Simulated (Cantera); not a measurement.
Mixture: 3.45 % C2H4, 20.3 % O2, 76.3 % N2, equivalence ratio 0.51, at 3750 Torr, adiabatic and at constant pressure. Ignition delay is the time to a rise of 400 K.

Model: GRI-Mech 3.0 (53 species, 325 reactions), integrated in Cantera. GRI-Mech 3.0 was tuned for natural gas; its chemistry of ethylene as a main component is partial and can be far from experiment. Where the delays flatten at high temperature, the 400 K rule measures the pace of heat release, not the induction time.

Task: Predict: delay at 1300 K; delay at 1450 K; delay at 1600 K; delay at 1750 K; delay at 1900 K; apparent activation energy between 1750 and 1900 K.

Result: 
- delay at 1300 K: 72.5 µs
- delay at 1450 K: 14.8 µs
- delay at 1600 K: 6.88 µs
- delay at 1750 K: 4.06 µs
- delay at 1900 K: 2.69 µs
- apparent activation energy between 1750 and 1900 K: 76 kJ/mol
